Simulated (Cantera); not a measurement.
A Cantera script and its output.

```python
import numpy as np
import cantera as ct

gas = ct.Solution("gri30.yaml")
gas.TPX = 573, 49000, {'CH4': 1, 'H2': 0.29, 'O2': 3.16, 'N2': 12, 'H2O': 2.9}
flame = ct.FreeFlame(gas, width=0.066)
flame.set_refine_criteria(ratio=3, slope=0.08, curve=0.16)
flame.transport_model = "mixture-averaged"
flame.solve(loglevel=0, auto=True)
z, T = flame.grid, flame.T
thick = (T[-1] - T[0]) / np.gradient(T, z).max()
show = ['CH4', 'H2', 'O2', 'H2O2', 'O', 'CH2O']
print(f"laminar burning velocity  {flame.velocity[0] * 100:.3f} cm/s")
print(f"burnt temperature         {T[-1]:.1f} K")
print(f"thermal thickness         {thick * 1e3:.4f} mm")
print(f"grid points               {len(z)}")
z0 = z[flame.heat_release_rate.argmax()]
print(f"{'z/mm':>9s}{'T/K':>9s}{'u/(m/s)':>9s}" + "".join(f"{s:>11s}" for s in show))
rows = []
for k in (-3, -2, -1.5, -1, -0.5, -0.25, 0, 0.25, 0.5, 1, 2, 4, 8):
    zz = z0 + k * thick
    rows.append([k * thick, np.interp(zz, z, T), np.interp(zz, z, flame.velocity),
                 *(np.interp(zz, z, flame.X[gas.species_index(s)]) for s in show)])
    print(f"{rows[-1][0] * 1e3:9.3f}{rows[-1][1]:9.1f}{rows[-1][2]:9.3f}" + "".join(f"{x:11.3e}" for x in rows[-1][3:]))
```

Output:

```
laminar burning velocity  55.876 cm/s
burnt temperature         1781.1 K
thermal thickness         1.1631 mm
grid points               137
     z/mm      T/K  u/(m/s)        CH4         H2         O2       H2O2          O       CH2O
   -3.489    573.5    0.559  5.166e-02  1.465e-02  1.633e-01  5.321e-08  4.075e-13  2.792e-07
   -2.326    577.1    0.562  5.148e-02  1.417e-02  1.632e-01  4.553e-07  2.868e-11  3.168e-06
   -1.745    587.7    0.573  5.091e-02  1.365e-02  1.626e-01  1.712e-06  4.677e-10  1.481e-05
   -1.163    639.3    0.623  4.817e-02  1.275e-02  1.590e-01  7.461e-06  2.065e-08  9.536e-05
   -0.582    893.5    0.875  3.475e-02  1.136e-02  1.385e-01  2.056e-05  4.164e-06  5.170e-04
   -0.291   1162.3    1.142  1.991e-02  1.049e-02  1.133e-01  1.479e-05  5.641e-05  6.180e-04
    0.000   1434.6    1.412  4.914e-03  8.630e-03  8.265e-02  1.801e-06  5.457e-04  3.437e-04
    0.291   1558.4    1.530  3.384e-04  5.814e-03  6.554e-02  8.401e-07  1.688e-03  4.053e-05
    0.582   1609.7    1.574  1.269e-05  4.501e-03  6.000e-02  7.162e-07  1.966e-03  1.772e-06
    1.163   1669.2    1.626  2.664e-08  3.446e-03  5.643e-02  4.961e-07  1.583e-03  4.293e-09
    2.326   1723.7    1.674  9.068e-13  2.037e-03  5.434e-02  2.953e-07  9.003e-04  7.719e-13
    4.652   1758.1    1.705  3.571e-18  8.615e-04  5.344e-02  1.575e-07  3.722e-04  1.014e-13
    9.305   1774.0    1.718  1.303e-20  2.929e-04  5.324e-02  7.735e-08  1.266e-04  1.214e-14
```

Computed with Cantera and GRI-Mech 3.0 (53 species, 325 reactions). Burning velocities carry a grid error of a few per cent, more on coarse grids.
